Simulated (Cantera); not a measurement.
Input (Python, Cantera):

```python
import numpy as np
import cantera as ct

gas = ct.Solution("gri30.yaml")
gas.TPX = 823, 1300000, {'C2H6': 1, 'O2': 2.33, 'N2': 8.77}
inlet = ct.Reservoir(gas, clone=True)
gas.equilibrate("HP")  # start burning
reactor = ct.IdealGasConstPressureReactor(gas, energy="on", clone=False)
exhaust = ct.Reservoir(gas, clone=True)
tau = [0.15, 0.059, 0.023, 0.0087, 0.0034, 0.0013, 0.0005, 0.00019, 7.5e-05, 2.9e-05][0]
for a, b in ((inlet, reactor), (reactor, exhaust)):
    ct.MassFlowController(a, b, mdot=lambda t: reactor.mass / tau)
net = ct.ReactorNet([reactor])
show = ['C2H6', 'O2', 'H2', 'CO', 'O', 'HCN']

rows = []
print(f"{'tau/s':>10s}{'T/K':>9s}" + "".join(f"{s:>11s}" for s in show))
for tau in [0.15, 0.059, 0.023, 0.0087, 0.0034, 0.0013, 0.0005, 0.00019, 7.5e-05, 2.9e-05]:
    net.initial_time = 0.0
    net.advance(30 * tau)
    before = gas.X
    net.advance(40 * tau)
    drift = np.max(np.abs(gas.X - before) / (gas.X + 1e-9))
    rows.append([gas.T, *gas[show].X, drift])
    print(f"{tau:10.3e}{gas.T:9.1f}" + "".join(f"{x:11.3e}" for x in gas[show].X))
```

Output:

```
     tau/s      T/K       C2H6         O2         H2         CO          O        HCN
 1.500e-01   2353.7  3.100e-08  7.703e-06  6.580e-02  1.038e-01  3.617e-06  1.113e-06
 5.900e-02   2353.3  7.832e-08  1.417e-05  6.575e-02  1.037e-01  3.892e-06  2.572e-06
 2.300e-02   2352.5  1.988e-07  2.958e-05  6.565e-02  1.036e-01  4.412e-06  6.575e-06
 8.700e-03   2351.3  5.181e-07  6.714e-05  6.540e-02  1.034e-01  5.309e-06  1.749e-05
 3.400e-03   2349.7  1.308e-06  1.519e-04  6.487e-02  1.030e-01  6.677e-06  4.253e-05
 1.300e-03   2347.2  3.382e-06  3.522e-04  6.379e-02  1.022e-01  9.029e-06  9.351e-05
 5.000e-04   2342.4  8.687e-06  8.005e-04  6.194e-02  1.008e-01  1.349e-05  1.700e-04
 1.900e-04   2331.3  2.257e-05  1.784e-03  5.929e-02  9.888e-02  2.270e-05  2.461e-04
 7.500e-05   2307.9  5.786e-05  3.796e-03  5.622e-02  9.690e-02  4.005e-05  2.700e-04
 2.900e-05   2252.7  1.722e-04  8.714e-03  5.240e-02  9.490e-02  7.064e-05  1.959e-04
```

Detailed kinetics in Cantera: GRI-Mech 3.0 (53 species, 325 reactions). The pressure lies above the range GRI-Mech 3.0 was tuned for (to about 10 atm).
